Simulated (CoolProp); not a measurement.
The fluid at 293.15 K and 2.09 MPa is throttled through a valve to 0.914 MPa with no heat exchange. The same conditions are run with several fluids, on thermodynamics alone (safety and materials aside).

Model: reference Helmholtz-energy equation of state of each fluid (nitrous oxide: Lemmon 2006; nitrogen: Span 2000; dry air: Lemmon 2000; CHF3 (R23): Penoncello 2003; hydrogen chloride: Thol 2018), in CoolProp. Blends and air are pseudo-pure fits.

```
fluid              temperature change (K)  final density (kg/m³)
-----------------  ----------------------  ---------------------
nitrous oxide                       -14.7                   18.6
nitrogen                             -2.5                   10.6
dry air                              -2.7                   11.0
CHF3 (R23)                          -17.9                   31.0
hydrogen chloride                   -20.1                   15.9
```
